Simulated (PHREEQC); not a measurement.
PHREEQC input (ion-association model, phreeqc.dat):

```
SOLUTION 1
  temp 25
  units mol/kgw
  pH 7 charge
  B 0.027
END
```

Output (species under 1e-12 mol/kgw left out):

```
Initial solution 1.

-----------------------------Solution composition------------------------------

	Elements           Molality       Moles

	B                 2.700e-02   2.700e-02

----------------------------Description of solution----------------------------

                                       pH  =   5.404      Charge balance
                                       pe  =   4.000
    Specific Conductance (µS/cm,  25°C)  = 1
                        Density (g/cm³)  =   0.99765
                               Volume (L)  =   1.00402
                        Activity of water  =   1.000
                 Ionic strength (mol/kgw)  =   3.952e-06
                       Mass of water (kg)  =   1.000e+00
                 Total alkalinity (eq/kg)  =   7.027e-20
                       Temperature (°C)  =  25.00
                  Electrical balance (eq)  =  -7.027e-20
 Percent error, 100*(Cat-|An|)/(Cat+|An|)  =  -0.00
                               Iterations  =   7
                                  Total H  = 1.110934e+02
                                  Total O  = 5.558722e+01

----------------------------Distribution of species----------------------------

                                               Log       Log       Log    mole V
   Species          Molality    Activity  Molality  Activity     Gamma  cm³/mol

   H+              3.952e-06   3.943e-06    -5.403    -5.404    -0.001      0.00
   OH-             2.572e-09   2.566e-09    -8.590    -8.591    -0.001     -4.14
   H2O             5.551e+01   9.995e-01     1.744    -0.000     0.000     18.07
B             2.700e-02
   H3BO3           2.700e-02   2.700e-02    -1.569    -1.569     0.000     39.23
   H2BO3-          3.949e-06   3.940e-06    -5.403    -5.404    -0.001     (0)

------------------------------Saturation indices-------------------------------

  Phase               SI** log IAP   log K(298 K,   1 atm)

  H2(g)           -18.86    -21.96   -3.10  H2
  H2O(g)           -1.50     -0.00    1.50  H2O
  O2(g)           -45.57    -48.46   -2.89  O2

**For a gas, SI = log10(fugacity). Fugacity = pressure * phi / 1 atm.
  For ideal gases, phi = 1.
```

This is a speciation only: nothing precipitates in the calculation. Rows of some solids may be left out of the saturation table. The pe isn't typed and stays at its default of 4, so the indices of metals, sulfur and redox gases mean little. The printed conductance leaves out ions that have no diffusion coefficient in the database.
